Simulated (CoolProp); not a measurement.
20 sccm (0 °C, 1 atm) of nitrogen bubbles through liquid isopentane at 279.3 K and leaves saturated at a total pressure of 0.15 MPa (ideal gas phase). Each further row changes one setting.

Model: reference Helmholtz-energy equation of state, Lemmon 2006, in CoolProp. It is a short technical equation, of lower accuracy than the large ones.

```json
[
 {"case": "as stated", "vapour pressure (kPa)": "44.8", "mole fraction of vapour": "0.298", "delivery (mg/min)": "27.4", "delivery (sccm)": "8.51", "change of delivery for a bath 1 K warmer (%)": "6.1"},
 {"case": "bath temperature 284.3 K", "vapour pressure (kPa)": "54.7", "mole fraction of vapour": "0.365", "delivery (mg/min)": "37.0", "delivery (sccm)": "…", "change of delivery for a bath 1 K warmer (%)": "6.5"},
 {"case": "total pressure 0.3 MPa", "vapour pressure (kPa)": "44.8", "mole fraction of vapour": "0.149", "delivery (mg/min)": "…", "delivery (sccm)": "3.51", "change of delivery for a bath 1 K warmer (%)": "…"}
]
```

Task: Complete the blanks.

Result: 
- bath temperature 284.3 K, delivery (sccm): 11.5
- total pressure 0.3 MPa, delivery (mg/min): 11.3
- total pressure 0.3 MPa, change of delivery for a bath 1 K warmer (%): 4.9
